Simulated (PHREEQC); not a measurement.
Predominance of As at 25 °C: total As 2e-05 mol/kgw, in an inert sodium salt; pH is set by adding NaOH or an inert acid, and the ionic strength runs from 0.0011 to 0.14 mol/kgw over the map. No CO2 enters from the air. The second axis is pe, inside the stability field of water, with full redox equilibrium. The run lets Arsenolite, As_native precipitate or redissolve, and no other solid.  Each point names the form that holds most of the As.

Equilibrium calculation in PHREEQC: ion-association model, wateq4f.dat.

### Question
Which form predominates at each of these points? (1) pH 4, pe 1 (Eh 0.06 V); (2) pH 13, pe -5 (Eh -0.30 V); (3) pH 9, pe 3 (Eh 0.18 V); (4) pH 13, pe 6 (Eh 0.35 V).

### Answer
(1) H3AsO3 (aq); (2) AsO4-3; (3) HAsO4-2; (4) AsO4-3.

Phases and species missing from the database can't appear, and slow reactions may keep a real system off this map.
